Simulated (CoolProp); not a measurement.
The fluid at 293.15 K and 1.22 MPa flows at 0.14 m/s in a round tube of 12.7 mm bore and 1.5 µm roughness, fully developed (64/Re and Nu = 3.66 if laminar; Colebrook and Gnielinski if turbulent). The same conditions are run with several fluids, on thermodynamics alone (safety and materials aside).

The numbers come from the reference Helmholtz-energy equation of state of each fluid (CH2F2 (R32): Tillner-Roth 1997; CHF3 (R23): Penoncello 2003; R13: Platzer 1990; nitrogen: Span 2000; normal hydrogen: Leachman 2009) in CoolProp. The equations of Platzer and Polt are older, rougher fits.

### Question
Rank CH2F2 (R32), CHF3 (R23), R13, nitrogen, normal hydrogen by Reynolds number, highest first.

### Answer
R13 (7390), CHF3 (R23) (4690), CH2F2 (R32) (4240), nitrogen (1410), normal hydrogen (202)

```tsv
fluid	Darcy friction factor	pressure drop (Pa/m)	heat-transfer coefficient (W/(m² K))	mass flow (kg/h)
CH2F2 (R32)	0.0393	0.966	20.0	2.03
CHF3 (R23)	0.0382	1.16	19.4	2.50
R13	0.0337	1.56	24.8	3.83
nitrogen	0.0454	0.493	7.46	0.898
normal hydrogen	0.316	0.245	53.3	0.0640
```

Transport values come from each fluid's own correlations; those of CH2F2 (R32), R13 are estimates that may be off by 10 % or more.
